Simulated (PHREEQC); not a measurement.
A solution holds 0.011 mol/kgw NiSO4, 0.00077 mol/kgw CuCl2 and 0.0079 mol/kgw NaCl, at 25 °C. Closed to the air; pH follows from the charge balance.

Equilibrium calculation in PHREEQC: ion-association model, wateq4f.dat.

Q: Give the saturation index SI = log(IAP/K) of Antlerite (Cu3(OH)4SO4), Cu(OH)2 (Cu(OH)2), Brochantite (Cu4(OH)6SO4), Chalcanthite (CuSO4:5H2O), Ni(OH)2 (Ni(OH)2), Halite (NaCl), Mirabilite (Na2SO4:10H2O), before anything precipitates. Which could form?

A: Antlerite +0.80; Cu(OH)2 -1.11; Brochantite +1.29; Chalcanthite -3.34; Ni(OH)2 -2.12; Halite -5.88; Mirabilite -5.69. Supersaturated: Antlerite, Brochantite. (pH 5.55.)
